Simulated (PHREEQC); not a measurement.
A solution holds 6.8 mmol/kgw KH2PO4, 0.36 mmol/kgw Na2CO3 and 40 mmol/kgw NaCl, at 25 °C. Closed to the air; pH follows from the charge balance.

The numbers come from PHREEQC with the ion-association model, wateq4f.dat.

```json
[
 {"quantity": "pH", "before": "5.93", "after": "6.05"},
 {"quantity": "CO2 (mol/kgw)", "before": "0.000245", "after": "4.62e-5"},
 {"quantity": "HCO3- (mol/kgw)", "before": "0.000113", "after": "2.57e-5"},
 {"quantity": "NaHCO3 (mol/kgw)", "before": "1.76e-6", "after": "9.64e-8"},
 {"quantity": "SI of Halite (NaCl)", "before": "-4.54", "after": "-5.86"},
 {"quantity": "SI of Nahcolite (NaHCO3)", "before": "-4.95", "after": "-6.22"}
]
```

Which change was made?
A. diluted 100-fold with water
B. diluted 5-fold with water
C. KH2PO4 left out
D. 0.0059 mol/kgw H3PO4 added
E. KH2PO4 from 0.0068 to 0.0136 mol/kgw

B, diluted 5-fold with water

Precipitation was switched off in this run. H3PO4, which wateq4f.dat lacks, is added to it with the constant of phreeqc.dat.
